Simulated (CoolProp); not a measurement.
A single-stage vapour-compression cycle with the fluid: evaporating at 295.15 K (dew point), condensing at 357.15 K (bubble point), superheat 5 K, subcooling 0 K, compressor efficiency 0.9, no pressure losses. The same conditions are run with several fluids, on thermodynamics alone (safety and materials aside).

Computed with CoolProp (reference Helmholtz-energy equation of state of each fluid (1-butene: Lemmon 2005; isopentane: Lemmon 2006; R1234ze(Z): Akasaka 2019; dimethyl ether: Wu 2011; R113: Marx 1992; R134a: Tillner-Roth 1994)).

Question: Rank 1-butene, isopentane, R1234ze(Z), dimethyl ether, R113, R134a by cooling COP, highest first.

Answer: R113 (3.21), R1234ze(Z) (3.08), isopentane (3.02), 1-butene (2.99), dimethyl ether (2.97), R134a (2.39)

```tsv
fluid	pressure ratio	discharge temperature (K)	refrigerating effect (kJ/kg)	volumetric capacity (kJ/m³)
1-butene	4.79	361.7	217	1430
isopentane	6.10	357.2	205	507
R1234ze(Z)	5.91	363.6	127	994
dimethyl ether	4.47	376.6	249	2770
R113	7.40	357.1	96.7	295
R134a	4.71	370.3	85.6	2460
```

The compression ends wet for: isopentane; R113.
